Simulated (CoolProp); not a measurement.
CF3OCH3 (HFE-143m) at several states: fugacity coefficient from the reference equation and from simpler models built on Tc = 377.9 K, pc = 3.645 MPa, ω = 0.289; each cubic takes its own stable root.

Computed with CoolProp (reference Helmholtz-energy equation of state, Akasaka 2012).

| T (K) | p (MPa) | phase | reference | van der Waals | Redlich-Kwong | Soave-Redlich-Kwong | Peng-Robinson |
|---|---|---|---|---|---|---|---|
| 312.3 | 7.2 | liquid | 0.1238 | 0.2523 | 0.1691 | 0.1347 | 0.1277 |
| 263.6 | 0.429 | liquid | ___ | 0.9191 | 0.6681 | ___ | 0.4013 |
| 267.8 | 0.0695 | gas | ___ | 0.9873 | 0.9831 | 0.9811 | 0.9801 |

Q: Fill in the missing entries.

A: 
- 263.6, reference: 0.3952
- 263.6, Soave-Redlich-Kwong: 0.4038
- 267.8, reference: 0.9750

At some of these states van der Waals gives the other phase, because its saturation line lies elsewhere.
